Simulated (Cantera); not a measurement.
A perfectly stirred reactor is fed with C₂H₄ : O₂ : N₂ = 0.0061 : 0.0042 : 1 (molar parts), at 3980 Torr; it is held at 1425 K, and followed from long to short residence time.

Model: GRI-Mech 3.0 (53 species, 325 reactions), integrated in Cantera. GRI-Mech 3.0 was tuned for natural gas; its chemistry of ethylene as a main component is partial and can be far from experiment. GRI-Mech 3.0 stops at C3 and has no aromatics, soot or wall deposition, so with more carbon than oxygen in the feed, carbon stays in small species such as C2H2 where larger ones or solid carbon would form.

Problem. What does this change do: C2H4 0.0061 to 0.0044 parts?

Solution. 
```csv
quantity,before,after
x(C₂H₄) at τ = 12.0 s,6.75e-5,3.36e-5
x(O₂) at τ = 12.0 s,2.69e-5,3.20e-5
x(HO₂) at τ = 12.0 s,3.83e-9,4.48e-9
x(C₂H₂) at τ = 12.0 s,0.00307,0.00175
x(H₂) at τ = 12.0 s,0.00476,0.00317
x(C₂H₄) at τ = 0.130 s,0.000309,0.000193
x(O₂) at τ = 0.130 s,0.000264,0.000269
x(HO₂) at τ = 0.130 s,1.36e-7,1.48e-7
x(C₂H₂) at τ = 0.130 s,0.00319,0.00188
x(H₂) at τ = 0.130 s,0.00434,0.00287
```

Problem. What does this change do: C2H4 0.0061 to 0.03 parts?

Solution. 
```json
[
 {"quantity": "x(C₂H₄) at τ = 12.0 s", "before": "6.75e-5", "after": "0.00160"},
 {"quantity": "x(O₂) at τ = 12.0 s", "before": "2.69e-5", "after": "7.83e-6"},
 {"quantity": "x(HO₂) at τ = 12.0 s", "before": "3.83e-9", "after": "1.38e-9"},
 {"quantity": "x(C₂H₂) at τ = 12.0 s", "before": "0.00307", "after": "0.0212"},
 {"quantity": "x(H₂) at τ = 12.0 s", "before": "0.00476", "after": "0.0220"},
 {"quantity": "x(C₂H₄) at τ = 0.130 s", "before": "0.000309", "after": "0.00296"},
 {"quantity": "x(O₂) at τ = 0.130 s", "before": "0.000264", "after": "0.000132"},
 {"quantity": "x(HO₂) at τ = 0.130 s", "before": "1.36e-7", "after": "7.39e-8"},
 {"quantity": "x(C₂H₂) at τ = 0.130 s", "before": "0.00319", "after": "0.0208"},
 {"quantity": "x(H₂) at τ = 0.130 s", "before": "0.00434", "after": "0.0223"}
]
```

Problem. What does this change do: N2 1 to 0.15 parts?

Solution. 
```
quantity                  before     after
----------------------  --------  --------
x(C₂H₄) at τ = 12.0 s    6.75e-5   0.00148
x(O₂) at τ = 12.0 s      2.69e-5   4.40e-5
x(HO₂) at τ = 12.0 s     3.83e-9   4.37e-9
x(C₂H₂) at τ = 12.0 s    0.00307    0.0137
x(H₂) at τ = 12.0 s      0.00476    0.0313
x(C₂H₄) at τ = 0.130 s  0.000309   0.00261
x(O₂) at τ = 0.130 s    0.000264  0.000608
x(HO₂) at τ = 0.130 s    1.36e-7   2.39e-7
x(C₂H₂) at τ = 0.130 s   0.00319    0.0141
x(H₂) at τ = 0.130 s     0.00434    0.0290
```
The temperature is held fixed by assumption; the heat of reaction is taken as removed at once.
